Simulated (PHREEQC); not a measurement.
## Ultrapure water in contact with air or piping: speciation

Synthetic water in mmol/kgw, 50 °C, pH 6.74, pe 0.4: Na 0.00194; K 0.000658; Ca 0.000268; Mg 0.000459; Cl 0.00145; S(6) 0.00013; Alkalinity (meq/kgw) 0.0022; B 2.35e-05; Si 1.48e-06; F 2.01e-05; Mn(2) 1.66e-05; N(-3) 5.36e-06.

Cl is adjusted to close the charge balance.
Valence states are taken as typed.

Model: ion-association model, wateq4f.dat, run in PHREEQC.

Q: Give the saturation index SI = log(IAP/K) of Quartz (SiO2), Rhodochrosite (MnCO3), Chalcedony (SiO2), before anything precipitates. Which could form?

A: Quartz -5.19; Rhodochrosite -5.69; Chalcedony -5.55. All of them are undersaturated. (pH 6.74.)

Constants without temperature data keep their 25 °C values here. SiF6-2 is the database's only silicon fluoride. Real BF4- forms and hydrolyses slowly; the run takes it at equilibrium.
